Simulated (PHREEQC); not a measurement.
PHREEQC input (ion-association model, wateq4f.dat):

```
SOLUTION_MASTER_SPECIES
  An  An-  0  An  62.0  # stands for a non-complexing anion
SOLUTION_SPECIES
  An- = An-
    -log_k 0
    -gamma 3.0 0
PHASES
  Fix_H+
    H+ = H+
    -log_k 0
SOLUTION 1
  temp 25
  units mmol/kgw
  pH 7 charge
  S(6) 0.79
  Zn 0.79
  Cl 0.036
  Ba 0.018
  Na 10
  An 10
END
SELECTED_OUTPUT 1
  -reset false
  -pH true
  -pe true
  -ionic_strength true
  -water true
  -totals Ba Cl Na S Zn S(-2) S(6)
  -molalities Hfo_wOH Hfo_wOH2+ Hfo_wO- Hfo_sOH Hfo_sOH2+ Hfo_sO- Hfo_sOZn+ Hfo_wOZn+ Hfo_sOHBa+2 Hfo_wOBa+
    Hfo_wSO4- Hfo_wOHSO4-2
  -saturation_indices Barite Zn(OH)2-a Zn4(OH)6SO4 Zn5(OH)8Cl2 Halite Mirabilite Goslarite
USER_PUNCH 1
  -headings sigma psi
  10 PUNCH EDL("sigma", "Hfo"), EDL("psi", "Hfo")
PRINT
  -reset false
USE solution 1
SURFACE 1
  Hfo_wOH 0.000337079 600 0.15
  Hfo_sOH 8.42697e-06
EQUILIBRIUM_PHASES 1
  Fix_H+ -4 HAn 10
    -force_equality true
  O2(g) -0.68 10
END
# ... the last block is repeated for the other 16 points of pH, with NaOH or the acid as the point needs
```

Selected output (columns that matter, 12 of 17 rows; pH added in front):

```
pH	mu	Ba	Na	S	Zn	si_Barite	si_Zn(OH)2-a	si_Zn4(OH)6SO4	si_Zn5(OH)8Cl2	si_Halite	si_Mirabilite	si_Goslarite	sigma	psi
4	0.012973	1.7999e-05	0.01	0.00063627	0.0007898	1.5426	-7.7659	-21.103	-32.07	-8.1278	-6.4281	-4.7965	0.033523	0.084805
4.5	0.012898	1.7999e-05	0.01	0.00064199	0.00078836	1.5486	-6.7666	-18.1	-28.073	-8.1275	-6.4216	-4.7909	0.032465	0.083415
5.5	0.012859	1.7999e-05	0.01	0.00067702	0.00077781	1.5707	-4.7737	-12.103	-20.108	-8.1274	-6.397	-4.7735	0.027165	0.075132
6	0.0128	1.8e-05	0.01	0.00070342	0.00075174	1.5871	-3.7894	-9.1482	-16.187	-8.1273	-6.3789	-4.7712	0.023838	0.069289
7	0.012612	1.8e-05	0.010182	0.00071898	0.00061837	1.6017	-1.8773	-3.4845	-8.6257	-8.1188	-6.3473	-4.8437	0.026609	0.074626
7.5	0.012591	1.8e-05	0.010257	0.00072334	0.00059144	1.6055	-0.9066	-0.5976	-4.7722	-8.1156	-6.3367	-4.8689	0.031342	0.082316
8.5	0.012493	1.8e-05	0.010836	0.00076383	0.00059279	1.6357	0.8053	4.2841	1.7871	-8.0919	-6.2551	-5.1231	0.035047	0.08784
9	0.012389	1.8e-05	0.011379	0.00078367	0.00060601	1.6535	1.1428	4.6537	2.4755	-8.0699	-6.1925	-5.7658	0.025292	0.072709
10	0.012489	1.7978e-05	0.011701	0.00078991	0.00061845	1.6566	1.2227	2.9784	0.8758	-8.0577	-6.1638	-7.681	0.0048036	0.018428
10.5	0.012778	1.778e-05	0.012001	0.00078999	0.0006224	1.6481	1.1975	1.8754	-0.2512	-8.0476	-6.1449	-8.7084	-0.0029413	-0.011305
11.5	0.016364	6.1838e-06	0.01562	0.00079	0.00064829	1.1474	0.9164	-1.2733	-3.6684	-7.9443	-5.9513	-11.014	-0.03098	-0.075634
12	0.024825	5.2921e-07	0.024058	0.00079	0.00067913	-0.0032	0.5349	-3.8463	-6.5975	-7.7777	-5.6448	-12.444	-0.080285	-0.11174
```

Along this series the solution becomes supersaturated in solids that the run did not let form, among them Barite, Zn(OH)2-a, Zn4(OH)6SO4, Zn5(OH)8Cl2.
